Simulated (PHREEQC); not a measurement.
TMAH is added in steps, without added water, to 1 kg of water holding 0.1 mol/kgw HCl, 0.033 mol/kgw Al2(SO4)3 and 0.0032 mol/kgw MnSO4, at 25 °C. The system is closed to oxygen. The system is closed to CO2. Precipitation was switched off in this run.

Base run: PHREEQC, ion-association model, wateq4f.dat. Each further column changes one thing. The table gives Mn+2 (mol/kgw).

| TMAH added (mol) | base | metal-ligand complexes left out | Davies equation for every ion | all activity coefficients set to 1 | database phreeqc.dat |
|---|---|---|---|---|---|
| 0 | 0.00237 | 0.00320 | 0.00230 | 0.00149 | 0.00236 |
| 0.05 | 0.00223 | 0.00320 | (withheld) | 0.00123 | 0.00222 |
| 0.1 | 0.00201 | 0.00319 | 0.00195 | 0.000794 | 0.00201 |
| 0.15 | 0.00179 | 0.00319 | 0.00170 | (withheld) | 0.00179 |
| 0.2 | 0.00169 | 0.00319 | 0.00154 | (withheld) | 0.00169 |
| 0.25 | 0.00164 | 0.00319 | 0.00144 | (withheld) | 0.00163 |
| 0.3 | 0.00161 | 0.00319 | (withheld) | 0.000196 | 0.00161 |
| 0.35 | 0.00162 | 0.00319 | 0.00131 | 0.000170 | 0.00162 |
| 0.4 | 5.95e-5 | 6.11e-5 | 4.02e-5 | 7.39e-6 | 6.09e-5 |

### Question
Fill in the missing entries.

### Answer

- 0.05, Davies equation for every ion: 0.00216
- 0.15, all activity coefficients set to 1: 0.000440
- 0.2, all activity coefficients set to 1: 0.000310
- 0.25, all activity coefficients set to 1: 0.000240
- 0.3, Davies equation for every ion: 0.00136

In at least one series the solution becomes supersaturated in solids that the run did not let form, among them Boehmite, Pyrochroite, Basaluminite. (CH3)4N+ isn't in the database: it is added as a free cation with an ion size of 4 Å. phreeqc.dat and wateq4f.dat share most of their constants, so their agreement is no independent check.
